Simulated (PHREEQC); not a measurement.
# Arsenic or selenium liquor (model solution)

A solution holds 0.015 mol/kgw Na2SeO3 and 0.025 mol/kgw NaHCO3, at 25 °C. Closed to the air; pH follows from the charge balance.

All values are PHREEQC results (ion-association model, wateq4f.dat), not measurements.

Q: Give the saturation index SI = log(IAP/K) of Nahcolite (NaHCO3), Natron (Na2CO3:10H2O), before anything precipitates. Which could form?

A: Nahcolite -2.56; Natron -4.56. All of them are undersaturated. (pH 8.94.)
